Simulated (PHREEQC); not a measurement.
0.55 g of hydrous ferric oxide (600 m²/g; 0.2 weak and 0.005 strong sites per Fe, Dzombak-Morel constants, diffuse double layer) in 1 kg of water with 0.1 mol/kgw of an inert sodium salt and 0.0091 mmol/kgw NaAsO2, 0.062 mmol/kgw ZnCl2 and 0.3 mmol/kgw MnCl2, at 25 °C; the pH is set by adding NaOH or the inert anion's acid. The system is closed to oxygen. CO2 from the air is kept out. No solid was allowed to form.

Base run: PHREEQC, ion-association model, wateq4f.dat. Each further column changes one thing. The table gives As sorbed (%).

| pH | base | no electrostatic term (-no_edl) | background salt from 0.1 to 0.01 mol/kgw | oxide from 0.55 to 2.8 g/kgw | 0.0038 mol/kgw CaCl2 added |
|---|---|---|---|---|---|
| 3 | 85.8 | … | 97.2 | 96.8 | 84.6 |
| 3.75 | 96.5 | … | 99.0 | 99.3 | 96.2 |
| 4.5 | 98.8 | … | 99.4 | 99.8 | 98.8 |
| 5.25 | 99.4 | … | 99.5 | 99.9 | 99.3 |
| 6 | 99.5 | … | 99.6 | 99.9 | 99.5 |
| 6.75 | 99.6 | 98.5 | 99.6 | 99.9 | 99.6 |
| 7.5 | 99.5 | 99.3 | 99.5 | 99.9 | 99.5 |
| 8.25 | 99.3 | 99.4 | 99.2 | 99.9 | 99.2 |
| 9 | 98.5 | … | 98.6 | 99.8 | 96.7 |

### Question
What belongs in the gaps?

### Answer

- 3, no electrostatic term (-no_edl): 1.6
- 3.75, no electrostatic term (-no_edl): 8.6
- 4.5, no electrostatic term (-no_edl): 34.5
- 5.25, no electrostatic term (-no_edl): 74.6
- 6, no electrostatic term (-no_edl): 94.0
- 9, no electrostatic term (-no_edl): 98.3

The oxide is taken as insoluble; below pH 4 it would dissolve.
